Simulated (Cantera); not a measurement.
Cantera run, input and output.

```python
import numpy as np
import cantera as ct

gas = ct.Solution("gri30.yaml")
gas.TPX = 723, 101325, {'C2H6': 1, 'O2': 1.8, 'N2': 12.4}
inlet = ct.Reservoir(gas, clone=True)
gas.equilibrate("HP")  # start burning
reactor = ct.IdealGasConstPressureReactor(gas, energy="on", clone=False)
exhaust = ct.Reservoir(gas, clone=True)
tau = [0.047, 0.022, 0.01, 0.0049, 0.0023, 0.0011, 0.0005, 0.00023, 0.00011, 5.2e-05, 2.4e-05, 1.1e-05][0]
for a, b in ((inlet, reactor), (reactor, exhaust)):
    ct.MassFlowController(a, b, mdot=lambda t: reactor.mass / tau)
net = ct.ReactorNet([reactor])
show = ['C2H6', 'O2', 'N2O', 'H2', 'H', 'O']

rows = []
print(f"{'tau/s':>10s}{'T/K':>9s}" + "".join(f"{s:>11s}" for s in show))
for tau in [0.047, 0.022, 0.01, 0.0049, 0.0023, 0.0011, 0.0005, 0.00023, 0.00011, 5.2e-05, 2.4e-05, 1.1e-05]:
    net.initial_time = 0.0
    net.advance(30 * tau)
    before = gas.X
    net.advance(40 * tau)
    drift = np.max(np.abs(gas.X - before) / (gas.X + 1e-9))
    rows.append([gas.T, *gas[show].X, drift])
    print(f"{tau:10.3e}{gas.T:9.1f}" + "".join(f"{x:11.3e}" for x in gas[show].X))
```

Result:

```
     tau/s      T/K       C2H6         O2        N2O         H2          H          O
 4.700e-02   1635.3  9.256e-05  1.775e-03  1.163e-09  6.018e-02  1.398e-04  4.588e-07
 2.200e-02   1622.4  1.607e-04  2.824e-03  1.790e-09  5.916e-02  1.807e-04  9.374e-07
 1.000e-02   1600.5  3.041e-04  4.769e-03  2.923e-09  5.817e-02  2.221e-04  1.966e-06
 4.900e-03   1563.5  6.208e-04  8.321e-03  5.027e-09  5.729e-02  2.380e-04  3.798e-06
 2.300e-03   1426.8  2.766e-03  2.307e-02  1.259e-08  5.369e-02  1.325e-04  6.396e-06
 1.100e-03    723.0  6.579e-02  1.184e-01 -1.815e-22 -7.684e-16  1.840e-21  3.750e-22
 5.000e-04    723.0  6.579e-02  1.184e-01  1.532e-25  1.479e-19  1.522e-21  2.115e-22
 2.300e-04    723.0  6.579e-02  1.184e-01  6.643e-26  5.574e-20  1.324e-21  1.118e-22
 1.100e-04    723.0  6.579e-02  1.184e-01  3.143e-26  2.446e-20  1.214e-21  5.997e-23
 5.200e-05    723.0  6.579e-02  1.184e-01  1.480e-26  1.083e-20  1.138e-21  3.267e-23
 2.400e-05    723.0  6.579e-02  1.184e-01  6.867e-27  4.703e-21  1.063e-21  1.862e-23
 1.100e-05    723.0  6.579e-02  1.184e-01  3.141e-27  1.937e-21  9.569e-22  1.107e-23
```

Model: GRI-Mech 3.0 (53 species, 325 reactions), integrated in Cantera.
